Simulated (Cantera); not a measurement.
**Reactions in the system H-Na-O**

Standard-state values (1 bar) from the NASA 1993 polynomials, evaluated with Cantera. Values are per mole of reaction as written; species without (g) are pure solids or liquids, kept so even where they would boil at 1 bar.

OH(g) + Na(g) = NaOH

```json
[
 {"T (K)": "300", "ΔH° (kJ)": "-572.5", "ΔS° (J/K)": "-272.8", "ΔG° (kJ)": "-490.6", "log10 K": "85.43", "condensed phases": "NaOH(s)"},
 {"T (K)": "525", "ΔH° (kJ)": "-568.7", "ΔS° (J/K)": "-263.9", "ΔG° (kJ)": "-430.2", "log10 K": "42.80", "condensed phases": "NaOH(s)"},
 {"T (K)": "625", "ΔH° (kJ)": "-551.6", "ΔS° (J/K)": "-235.0", "ΔG° (kJ)": "-404.7", "log10 K": "33.83", "condensed phases": "NaOH(l)"},
 {"T (K)": "725", "ΔH° (kJ)": "-548.1", "ΔS° (J/K)": "-229.7", "ΔG° (kJ)": "-381.5", "log10 K": "27.49", "condensed phases": "NaOH(l)"},
 {"T (K)": "825", "ΔH° (kJ)": "-544.6", "ΔS° (J/K)": "-225.2", "ΔG° (kJ)": "-358.8", "log10 K": "22.71", "condensed phases": "NaOH(l)"},
 {"T (K)": "925", "ΔH° (kJ)": "-541.2", "ΔS° (J/K)": "-221.4", "ΔG° (kJ)": "-336.4", "log10 K": "19.00", "condensed phases": "NaOH(l)"},
 {"T (K)": "1025", "ΔH° (kJ)": "-538.0", "ΔS° (J/K)": "-218.1", "ΔG° (kJ)": "-314.5", "log10 K": "16.03", "condensed phases": "NaOH(l)"},
 {"T (K)": "1125", "ΔH° (kJ)": "-534.8", "ΔS° (J/K)": "-215.1", "ΔG° (kJ)": "-292.8", "log10 K": "13.60", "condensed phases": "NaOH(l)"},
 {"T (K)": "1225", "ΔH° (kJ)": "-531.8", "ΔS° (J/K)": "-212.5", "ΔG° (kJ)": "-271.4", "log10 K": "11.57", "condensed phases": "NaOH(l)"},
 {"T (K)": "1325", "ΔH° (kJ)": "-528.8", "ΔS° (J/K)": "-210.2", "ΔG° (kJ)": "-250.3", "log10 K": "9.87", "condensed phases": "NaOH(l)"},
 {"T (K)": "1425", "ΔH° (kJ)": "-526.0", "ΔS° (J/K)": "-208.1", "ΔG° (kJ)": "-229.4", "log10 K": "8.41", "condensed phases": "NaOH(l)"}
]
```

2 O3(g) + 3 H2(g) + 6 Na = 6 NaOH(g)

```tsv
T (K)	ΔH° (kJ)	ΔS° (J/K)	ΔG° (kJ)	log10 K	condensed phases
300	-1470.2	192.6	-1528.0	266.04	Na(s)
525	-1498.5	119.4	-1561.1	155.32	Na(l)
625	-1503.8	110.1	-1572.6	131.43	Na(l)
725	-1508.8	102.6	-1583.2	114.06	Na(l)
825	-1513.7	96.3	-1593.2	100.87	Na(l)
925	-1518.5	90.8	-1602.5	90.49	Na(l)
1025	-1523.2	86.0	-1611.3	82.11	Na(l)
1125	-1527.8	81.7	-1619.7	75.20	Na(l)
1225	-1532.5	77.7	-1627.7	69.40	Na(l)
1325	-1537.5	73.8	-1635.2	64.46	Na(l)
1425	-1542.9	69.8	-1642.4	60.20	Na(l)
```

H(g) + NaOH = Na(g) + H2O(g)

```json
[
 {"T (K)": "300", "ΔH° (kJ)": "73.3", "ΔS° (J/K)": "163.0", "ΔG° (kJ)": "24.4", "log10 K": "-4.24", "condensed phases": "NaOH(s)"},
 {"T (K)": "525", "ΔH° (kJ)": "65.9", "ΔS° (J/K)": "145.2", "ΔG° (kJ)": "-10.3", "log10 K": "1.02", "condensed phases": "NaOH(s)"},
 {"T (K)": "625", "ΔH° (kJ)": "47.4", "ΔS° (J/K)": "113.8", "ΔG° (kJ)": "-23.7", "log10 K": "1.98", "condensed phases": "NaOH(l)"},
 {"T (K)": "725", "ΔH° (kJ)": "42.5", "ΔS° (J/K)": "106.5", "ΔG° (kJ)": "-34.7", "log10 K": "2.50", "condensed phases": "NaOH(l)"},
 {"T (K)": "825", "ΔH° (kJ)": "37.8", "ΔS° (J/K)": "100.5", "ΔG° (kJ)": "-45.1", "log10 K": "2.85", "condensed phases": "NaOH(l)"},
 {"T (K)": "925", "ΔH° (kJ)": "33.4", "ΔS° (J/K)": "95.4", "ΔG° (kJ)": "-54.9", "log10 K": "3.10", "condensed phases": "NaOH(l)"},
 {"T (K)": "1025", "ΔH° (kJ)": "29.1", "ΔS° (J/K)": "90.9", "ΔG° (kJ)": "-64.2", "log10 K": "3.27", "condensed phases": "NaOH(l)"},
 {"T (K)": "1125", "ΔH° (kJ)": "25.0", "ΔS° (J/K)": "87.1", "ΔG° (kJ)": "-73.1", "log10 K": "3.39", "condensed phases": "NaOH(l)"},
 {"T (K)": "1225", "ΔH° (kJ)": "21.0", "ΔS° (J/K)": "83.8", "ΔG° (kJ)": "-81.6", "log10 K": "3.48", "condensed phases": "NaOH(l)"},
 {"T (K)": "1325", "ΔH° (kJ)": "17.3", "ΔS° (J/K)": "80.8", "ΔG° (kJ)": "-89.8", "log10 K": "3.54", "condensed phases": "NaOH(l)"},
 {"T (K)": "1425", "ΔH° (kJ)": "13.7", "ΔS° (J/K)": "78.2", "ΔG° (kJ)": "-97.8", "log10 K": "3.58", "condensed phases": "NaOH(l)"}
]
```
